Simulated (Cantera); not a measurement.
# Reactions in the system H-N-O-Sr

Standard-state values (1 bar) from the NASA 1993 polynomials, evaluated with Cantera. Values are per mole of reaction as written; species without (g) are pure solids or liquids, kept so even where they would boil at 1 bar.

9 Sr(OH)₂ + 6 NO₂(g) → 9 Sr + 10 O₃(g) + 6 NH₃(g)

```
T (K)  ΔH° (kJ)  ΔS° (J/K)  ΔG° (kJ)   log10 K   condensed phases
-----  --------  ---------  --------  --------  -----------------
300      9657.3     1726.8    9139.2  -1591.25  Sr(OH)₂(s), Sr(s)
500      9633.4     1668.8    8798.9   -919.20  Sr(OH)₂(s), Sr(s)
650      9595.4     1603.1    8553.4   -687.34  Sr(OH)₂(s), Sr(s)
800      9345.8     1278.8    8322.8   -543.41  Sr(OH)₂(l), Sr(s)
950      9264.6     1186.3    8137.7   -447.43  Sr(OH)₂(l), Sr(s)
1100     9255.2     1175.7    7961.9   -378.07  Sr(OH)₂(l), Sr(l)
1250     9181.1     1112.5    7790.5   -325.54  Sr(OH)₂(l), Sr(l)
1400     9110.0     1058.7    7627.7   -284.59  Sr(OH)₂(l), Sr(l)
1550     9042.9     1013.2    7472.4   -251.81  Sr(OH)₂(l), Sr(l)
1700     8980.9      975.0    7323.4   -225.02  Sr(OH)₂(l), Sr(l)
1850     8924.4      943.1    7179.6   -202.71  Sr(OH)₂(l), Sr(l)
2000     8873.8      916.8    7040.2   -183.87  Sr(OH)₂(l), Sr(l)
```
